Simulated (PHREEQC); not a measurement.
A solution holds 0.0047 mol HCl, 0.0013 mol FeSO4, 0.044 mol MnSO4 and 0.0011 mol CO2 per kg of water, at 25 °C. Closed to the air; pH follows from the charge balance.

Equilibrium calculation in PHREEQC: ion-association model, wateq4f.dat.

Q: Give the saturation index SI = log(IAP/K) of Melanterite (FeSO4:7H2O), Rhodochrosite (MnCO3), before anything precipitates. Which could form?

A: Melanterite -3.34; Rhodochrosite -5.07. All of them are undersaturated. (pH 2.71.)
